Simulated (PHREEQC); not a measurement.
# Spent oxide etchant (model solution)

Dissolve 0.96 mmol/kgw HF, 53 mmol/kgw (NH4)2SiF6 and 0.035 mmol/kgw H3AsO4 at 25 °C. Closed to the air; pH follows from the charge balance.

Model: ion-association model, wateq4f.dat, run in PHREEQC.

**Question.** Give the saturation index SI = log(IAP/K) of SiO2(a) (SiO2), Quartz (SiO2), Chalcedony (SiO2), before anything precipitates. Which could form?

**Answer.** SiO2(a) -0.48; Quartz +0.79; Chalcedony +0.36. Supersaturated: Quartz, Chalcedony. (pH 3.03.)

SiF6-2 is the database's only silicon fluoride.

A positive SI says that a solid can form, not how fast.
